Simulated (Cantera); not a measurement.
## Stirred combustor or abatement burner

A perfectly stirred reactor is fed with CH4 : O2 : N2 : CO2 = 1 : 4.55 : 17.1 : 4.7 (molar parts), equivalence ratio 0.44, at 8.50 bar; it is adiabatic with a 748 K inlet, and is followed from long to short residence time, starting on the burning branch (τ in s: 0.087, 0.037, 0.016, 0.0067, 0.0029, 0.0012, 0.00052, 0.00022, 9.5e-05, 4e-05, 1.7e-05, 7.3e-06, 3.1e-06).

Computed with Cantera and GRI-Mech 3.0 (53 species, 325 reactions).

| τ (s) | T (K) | x CH4 | x O2 | x CO2 | x CH3 | x H2O2 | x CH2O |
|---|---|---|---|---|---|---|---|
| 0.087 | 1501 | 2.98e-5 | 0.0934 | 0.208 | 2.71e-6 | 7.18e-8 | 2.88e-6 |
| 0.037 | 1497 | 6.35e-5 | 0.0937 | 0.208 | 5.43e-6 | 1.24e-7 | 6.37e-6 |
| 0.016 | 1489 | 0.000139 | 0.0942 | 0.207 | 1.03e-5 | 2.50e-7 | 1.46e-5 |
| 0.0067 | 1470 | 0.000346 | 0.0957 | 0.204 | 1.93e-5 | 6.86e-7 | 3.89e-5 |
| 0.0029 | 1399 | 0.00139 | 0.101 | 0.196 | 3.44e-5 | 4.11e-6 | 0.000159 |
| 0.0012 | 748 | 0.0366 | 0.166 | 0.172 | 2.71e-12 | <1e-12 | <1e-12 |
| 0.00052 | 748 | 0.0366 | 0.166 | 0.172 | 1.17e-12 | <1e-12 | <1e-12 |
| 0.00022 | 748 | 0.0366 | 0.166 | 0.172 | <1e-12 | <1e-12 | <1e-12 |
| 9.5e-5 | 748 | 0.0366 | 0.166 | 0.172 | <1e-12 | <1e-12 | <1e-12 |
| 4.0e-5 | 748 | 0.0366 | 0.166 | 0.172 | <1e-12 | <1e-12 | <1e-12 |
| 1.7e-5 | 748 | 0.0366 | 0.166 | 0.172 | <1e-12 | <1e-12 | <1e-12 |
| 7.3e-6 | 748 | 0.0366 | 0.166 | 0.172 | <1e-12 | <1e-12 | <1e-12 |
| 3.1e-6 | 748 | 0.0366 | 0.166 | 0.172 | <1e-12 | <1e-12 | <1e-12 |
x: mole fraction; the columns are a selection and need not sum to one.
